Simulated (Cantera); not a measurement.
Standard-state values (1 bar) from the NASA 1993 polynomials, evaluated with Cantera. Values are per mole of reaction as written; species without (g) are pure solids or liquids, kept so even where they would boil at 1 bar.

B₃O₃F₃(g) = 3 B + O₃(g) + 3 F(g)

| T (K) | ΔH° (kJ) | ΔS° (J/K) | ΔG° (kJ) | log10 K |
|---|---|---|---|---|
| 300 | 2745.2 | 390.5 | 2628.0 | -457.57 |
| 1523 | 2758.1 | 412.6 | 2129.7 | -73.04 |
| 1598 | ? | ? | ? | ? |
| 1673 | 2759.3 | 413.4 | 2067.7 | -64.56 |
| 1748 | ? | ? | ? | ? |
| 1823 | ? | ? | ? | ? |
| 1898 | 2761.9 | 414.8 | 1974.6 | -54.34 |
| 1973 | 2763.1 | 415.4 | 1943.4 | -51.45 |

Problem. Some entries are withheld; supply them.

Solution. 
- 1598, ΔH° (kJ): 2758.7
- 1598, ΔS° (J/K): 413.0
- 1598, ΔG° (kJ): 2098.7
- 1598, log10 K: -68.60
- 1748, ΔH° (kJ): 2760.1
- 1748, ΔS° (J/K): 413.8
- 1748, ΔG° (kJ): 2036.7
- 1748, log10 K: -60.86
- 1823, ΔH° (kJ): 2760.9
- 1823, ΔS° (J/K): 414.3
- 1823, ΔG° (kJ): 2005.7
- 1823, log10 K: -57.47
